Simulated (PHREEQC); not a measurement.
Part of a PHREEQC output (ion-association model, wateq4f.dat) (species under 1e-09 mol/kgw left out):

```
Initial solution 1.

-----------------------------Solution composition------------------------------

	Elements           Molality       Moles

	Fe(3)             1.000e-03   1.000e-03
	N(5)              5.700e-03   5.700e-03

----------------------------Description of solution----------------------------

                                       pH  =   2.457      Charge balance
                                       pe  =   4.000
                        Activity of water  =   1.000
                 Ionic strength (mol/kgw)  =   6.728e-03
                       Mass of water (kg)  =   1.000e+00
                 Total alkalinity (eq/kg)  =  -4.700e-03
                       Temperature (°C)  =  61.00
                  Electrical balance (eq)  =  -8.000e-17
 Percent error, 100*(Cat-|An|)/(Cat+|An|)  =  -0.00
                               Iterations  =  11
                                  Total H  = 1.110173e+02
                                  Total O  = 5.552441e+01

----------------------------Distribution of species----------------------------

                                               Log       Log       Log    mole V
   Species          Molality    Activity  Molality  Activity     Gamma  cm³/mol

   H+              3.790e-03   3.489e-03    -2.421    -2.457    -0.036      0.00
   H2O             5.551e+01   9.998e-01     1.744    -0.000     0.000     18.33
Fe(3)         1.000e-03
   FeOH+2          7.216e-04   5.017e-04    -3.142    -3.300    -0.158     (0)
   Fe(OH)2+        1.762e-04   1.610e-04    -3.754    -3.793    -0.039     (0)
   Fe+3            8.625e-05   4.092e-05    -4.064    -4.388    -0.324     (0)
   Fe2(OH)2+4      7.949e-06   1.796e-06    -5.100    -5.746    -0.646     (0)
   Fe3(OH)4+5      3.186e-08   3.119e-09    -7.497    -8.506    -1.009     (0)
   Fe(OH)3         2.407e-08   2.411e-08    -7.619    -7.618     0.001     (0)
N(5)          5.700e-03
   NO3-            5.700e-03   5.181e-03    -2.244    -2.286    -0.041     (0)

------------------------------Saturation indices-------------------------------

  Phase               SI** log IAP   log K(334 K,   1 atm)

  Fe(OH)3(a)       -1.91      2.98    4.89  Fe(OH)3
  Goethite          5.13      2.98   -2.14  FeOOH
  H2(g)           -12.91    -16.20   -3.29  H2
  H2O(g)           -0.68     -0.00    0.68  H2O
  Hematite         12.41      5.97   -6.44  Fe2O3
  Maghemite        -0.42      5.97    6.39  Fe2O3
  O2(g)           -46.54    -49.61   -3.07  O2

**For a gas, SI = log10(fugacity). Fugacity = pressure * phi / 1 atm.
  For ideal gases, phi = 1.
```

**Question.** What share of the Fe does its main species hold, and what mean charge does dissolved Fe carry?

**Answer.** FeOH+2 holds 72 % of the Fe; over all its species the charge per Fe is 1.91.

This is a speciation only: nothing precipitates in the calculation. Examples of supersaturated solids here: Hematite (slow to form), Goethite (slow to form). Others may be too. Away from 25 °C the constants follow the database's enthalpies or fits; those with neither stay at their 25 °C values. Rows of some solids may be left out of the saturation table. The pe isn't typed and stays at its default of 4, so the indices of metals, sulfur and redox gases mean little. Solids whose constants lack an enthalpy keep their 25 °C log K in the table.
